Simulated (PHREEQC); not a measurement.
Part of a PHREEQC output (ion-association model, phreeqc.dat) (species under 1e-09 mol/kgw left out):

```
Initial solution 1.

-----------------------------Solution composition------------------------------

	Elements           Molality       Moles

	Cl                3.530e-03   3.530e-03
	Cu(2)             1.700e-01   1.700e-01
	K                 3.100e-03   3.100e-03
	N(5)              3.400e-01   3.400e-01

----------------------------Description of solution----------------------------

                                       pH  =   3.477      Charge balance
                                       pe  =   4.000
    Specific Conductance (µS/cm,  25°C)  = 26986
                        Density (g/cm³)  =   1.02292
                               Volume (L)  =   1.00900
                        Activity of water  =   0.991
                 Ionic strength (mol/kgw)  =   5.128e-01
                       Mass of water (kg)  =   1.000e+00
                 Total alkalinity (eq/kg)  =  -4.300e-04
                       Temperature (°C)  =  25.00
                  Electrical balance (eq)  =   1.071e-11
 Percent error, 100*(Cat-|An|)/(Cat+|An|)  =   0.00
                               Iterations  =   8
                                  Total H  = 1.110129e+02
                                  Total O  = 5.652622e+01

----------------------------Distribution of species----------------------------

                                               Log       Log       Log    mole V
   Species          Molality    Activity  Molality  Activity     Gamma  cm³/mol

   H+              4.367e-04   3.334e-04    -3.360    -3.477    -0.117      0.00
   H2O             5.551e+01   9.912e-01     1.744    -0.004     0.000     18.07
Cl            3.530e-03
   Cl-             3.171e-03   2.055e-03    -2.499    -2.687    -0.188     18.70
   CuCl+           3.587e-04   2.326e-04    -3.445    -3.633    -0.188      1.65
   CuCl2           2.281e-07   2.567e-07    -6.642    -6.591     0.051     31.02
Cu(2)         1.700e-01
   Cu+2            1.696e-01   4.204e-02    -0.770    -1.376    -0.606    -25.43
   CuCl+           3.587e-04   2.326e-04    -3.445    -3.633    -0.188      1.65
   Cu2(OH)2+2      2.356e-06   6.836e-07    -5.628    -6.165    -0.537     (0)
   CuOH+           1.928e-06   1.250e-06    -5.715    -5.903    -0.188     (0)
   CuCl2           2.281e-07   2.567e-07    -6.642    -6.591     0.051     31.02
   Cu(OH)2         6.899e-09   7.764e-09    -8.161    -8.110     0.051     (0)
K             3.100e-03
   K+              3.100e-03   1.989e-03    -2.509    -2.701    -0.193      9.57
N(5)          3.400e-01
   NO3-            3.400e-01   2.077e-01    -0.469    -0.683    -0.214     30.18

------------------------------Saturation indices-------------------------------

  Phase               SI** log IAP   log K(298 K,   1 atm)

  H2(g)           -15.00    -18.10   -3.10  H2
  H2O(g)           -1.51     -0.00    1.50  H2O
  O2(g)           -53.29    -56.18   -2.89  O2
  Sylvite          -6.29     -5.39    0.90  KCl

**For a gas, SI = log10(fugacity). Fugacity = pressure * phi / 1 atm.
  For ideal gases, phi = 1.
```

What share of the Cl does its main species hold, and what mean charge does dissolved Cl carry?

Cl- holds 90 % of the Cl; over all its species the charge per Cl is -0.80.

No solid was allowed to form. Rows of some solids may be left out of the saturation table. The pe isn't typed and stays at its default of 4, so the indices of metals, sulfur and redox gases mean little.
